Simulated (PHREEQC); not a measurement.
Part of a PHREEQC output (ion-association model, phreeqc.dat) (species under 1e-09 mol/kgw left out):

```
Initial solution 1.

-----------------------------Solution composition------------------------------

	Elements           Molality       Moles

	B                 9.900e-05   9.900e-05
	Cl                1.337e-01   1.337e-01
	Cu(2)             6.500e-02   6.500e-02
	F                 3.960e-04   3.960e-04
	K                 3.700e-03   3.700e-03

----------------------------Description of solution----------------------------

                                       pH  =   3.571      Charge balance
                                       pe  =   4.000
    Specific Conductance (µS/cm,  20°C)  = 10847
                        Density (g/cm³)  =   1.00676
                               Volume (L)  =   1.00226
                        Activity of water  =   0.997
                 Ionic strength (mol/kgw)  =   1.877e-01
                       Mass of water (kg)  =   1.000e+00
                 Total alkalinity (eq/kg)  =  -3.960e-04
                       Temperature (°C)  =  20.00
                           Pressure (atm)  = 10.00
                  Electrical balance (eq)  =   5.023e-10
 Percent error, 100*(Cat-|An|)/(Cat+|An|)  =   0.00
                               Iterations  =   8
                                  Total H  = 1.110131e+02
                                  Total O  = 5.550652e+01

----------------------------Distribution of species----------------------------

                                               Log       Log       Log    mole V
   Species          Molality    Activity  Molality  Activity     Gamma  cm³/mol

   H+              3.350e-04   2.684e-04    -3.475    -3.571    -0.096      0.00
   H2O             5.551e+01   9.966e-01     1.744    -0.001     0.000     18.04
B             9.900e-05
   H3BO3           9.894e-05   1.033e-04    -4.005    -3.986     0.019     38.80
   BF2(OH)2-       4.875e-08   3.661e-08    -7.312    -7.436    -0.124     (0)
   BF(OH)3-        9.434e-09   7.085e-09    -8.025    -8.150    -0.124     (0)
   BF3OH-          2.811e-09   2.111e-09    -8.551    -8.676    -0.124     (0)
Cl            1.337e-01
   Cl-             1.280e-01   9.246e-02    -0.893    -1.034    -0.141     18.27
   CuCl+           5.330e-03   3.864e-03    -2.273    -2.413    -0.140      2.48
   CuCl2           1.736e-04   1.813e-04    -3.760    -3.742     0.019     24.79
   CuCl3-          7.619e-08   5.524e-08    -7.118    -7.258    -0.140     (0)
Cu(2)         6.500e-02
   Cu+2            5.941e-02   1.999e-02    -1.226    -1.699    -0.473    -25.69
   CuCl+           5.330e-03   3.864e-03    -2.273    -2.413    -0.140      2.48
   CuCl2           1.736e-04   1.813e-04    -3.760    -3.742     0.019     24.79
   CuF+            8.199e-05   6.158e-05    -4.086    -4.211    -0.124     (0)
   CuOH+           1.021e-06   7.401e-07    -5.991    -6.131    -0.140     (0)
   Cu2(OH)2+2      4.547e-07   1.446e-07    -6.342    -6.840    -0.497     (0)
   CuCl3-          7.619e-08   5.524e-08    -7.118    -7.258    -0.140     (0)
   Cu(OH)2         5.535e-09   5.780e-09    -8.257    -8.238     0.019     (0)
F             3.960e-04
   F-              2.509e-04   1.791e-04    -3.600    -3.747    -0.146     -1.00
   CuF+            8.199e-05   6.158e-05    -4.086    -4.211    -0.124     (0)
   HF              6.287e-05   6.565e-05    -4.202    -4.183     0.019     12.28
   HF2-            5.738e-08   4.310e-08    -7.241    -7.366    -0.124     22.17
   BF2(OH)2-       4.875e-08   3.661e-08    -7.312    -7.436    -0.124     (0)
   BF(OH)3-        9.434e-09   7.085e-09    -8.025    -8.150    -0.124     (0)
   BF3OH-          2.811e-09   2.111e-09    -8.551    -8.676    -0.124     (0)
K             3.700e-03
   K+              3.700e-03   2.659e-03    -2.432    -2.575    -0.143      9.19

------------------------------Saturation indices-------------------------------

  Phase               SI** log IAP   log K(293 K,  10 atm)

  H2(g)           -15.18    -18.27   -3.09  H2
  H2O(g)           -1.63     -0.00    1.63  H2O
  O2(g)           -54.62    -57.48   -2.86  O2
  Sylvite          -4.49     -3.61    0.88  KCl

**For a gas, SI = log10(fugacity). Fugacity = pressure * phi / 1 atm.
  For ideal gases, phi = 1.
```

Problem. What share of the Cl does its main species hold, and what mean charge does dissolved Cl carry?

Solution. Cl- holds 96 % of the Cl; over all its species the charge per Cl is -0.92.

This is a speciation only: nothing precipitates in the calculation. Species that the database lacks are ignored. Real BF4- forms and hydrolyses slowly; the run takes it at equilibrium. Rows of some solids may be left out of the saturation table. The pe isn't typed and stays at its default of 4, so the indices of metals, sulfur and redox gases mean little. The printed conductance leaves out ions that have no diffusion coefficient in the database.
